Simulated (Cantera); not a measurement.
A perfectly stirred reactor is fed with C₂H₄ : O₂ : N₂ = 0.019 : 0.004 : 1 (molar parts), equivalence ratio 14, at 1050 Torr; it is held at 973 K, and followed from long to short residence time.

Cantera simulation using GRI-Mech 3.0 (53 species, 325 reactions); the numbers are that mechanism's predictions, not measurements. GRI-Mech 3.0 was tuned for natural gas; its chemistry of ethylene as a main component is partial and can be far from experiment. GRI-Mech 3.0 stops at C3 and has no aromatics, soot or wall deposition, so with more carbon than oxygen in the feed, carbon stays in small species such as C2H2 where larger ones or solid carbon would form.

### Question
What does this change do: temperature 973 to 950 K?

### Answer
```json
[
 {"quantity": "x(C₂H₄) at τ = 5.90 s", "before": "0.0128", "after": "0.0134"},
 {"quantity": "x(O₂) at τ = 5.90 s", "before": "6.89e-5", "after": "7.60e-5"},
 {"quantity": "x(CH₂) at τ = 5.90 s", "before": "1.62e-10", "after": "1.06e-10"},
 {"quantity": "x(CH₃) at τ = 5.90 s", "before": "7.28e-7", "after": "6.09e-7"},
 {"quantity": "x(H) at τ = 5.90 s", "before": "3.24e-8", "after": "2.38e-8"},
 {"quantity": "x(C₂H₄) at τ = 87.0 ms", "before": "0.0153", "after": "0.0155"},
 {"quantity": "x(O₂) at τ = 87.0 ms", "before": "0.000760", "after": "0.000759"},
 {"quantity": "x(CH₂) at τ = 87.0 ms", "before": "1.91e-9", "after": "1.64e-9"},
 {"quantity": "x(CH₃) at τ = 87.0 ms", "before": "3.91e-6", "after": "3.13e-6"},
 {"quantity": "x(H) at τ = 87.0 ms", "before": "2.49e-7", "after": "2.02e-7"}
]
```

### Question
What does this change do: pressure from 1050 Torr to 1800 Torr?

### Answer
| quantity | before | after |
|---|---|---|
| x(C₂H₄) at τ = 5.90 s | 0.0128 | 0.0129 |
| x(O₂) at τ = 5.90 s | 6.89e-5 | 5.12e-5 |
| x(CH₂) at τ = 5.90 s | 1.62e-10 | 7.73e-11 |
| x(CH₃) at τ = 5.90 s | 7.28e-7 | 4.76e-7 |
| x(H) at τ = 5.90 s | 3.24e-8 | 1.81e-8 |
| x(C₂H₄) at τ = 87.0 ms | 0.0153 | 0.0151 |
| x(O₂) at τ = 87.0 ms | 0.000760 | 0.000562 |
| x(CH₂) at τ = 87.0 ms | 1.91e-9 | 1.15e-9 |
| x(CH₃) at τ = 87.0 ms | 3.91e-6 | 2.64e-6 |
| x(H) at τ = 87.0 ms | 2.49e-7 | 1.45e-7 |
